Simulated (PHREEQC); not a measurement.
HF is added in steps, without added water, to 1 kg of water holding 0.0084 mol H3AsO3, 0.00026 mol H3PO4 and 0.0089 mol CaCl2, at 25 °C. The system is closed to oxygen. CO2 from the air is kept out. Only these solids could form: Fluorite, Portlandite, Hydroxyapatite, Fluorapatite, Arsenolite.

Base run: PHREEQC, ion-association model, wateq4f.dat. Each further column changes one thing. The table gives pH.

```
HF added (mol)  base  temperature from 25 to 90 °C  0.00069 mol/kgw CsOH added  diluted 100-fold with water  no solid may form
--------------  ----  ----------------------------  --------------------------  ---------------------------  -----------------
0               3.65                          3.67                        6.09                         5.58               3.65
0.0001375       3.51                          3.57                        5.33                         3.93               3.51
0.000275        3.38                          3.50                        5.23                         3.68               3.42
0.0004125       3.28                          3.44                        5.16                         3.54               3.35
0.00055         3.20                          3.36                        4.03                         3.45               3.29
0.0006875       3.13                          3.30                        3.70                         3.38               3.25
0.000825        3.07                          3.24                        3.51                         3.32               3.21
0.0009625       3.02                          3.19                        3.38                         3.28               3.17
0.0011          2.97                          3.14                        3.28                         3.24               3.14
```

H3PO4, which wateq4f.dat lacks, is added to it with the constant of phreeqc.dat. Away from 25 °C the constants follow the database's enthalpies or fits; those with neither stay at their 25 °C values. In at least one series the solution becomes supersaturated in solids that the run did not let form, among them Fluorite.
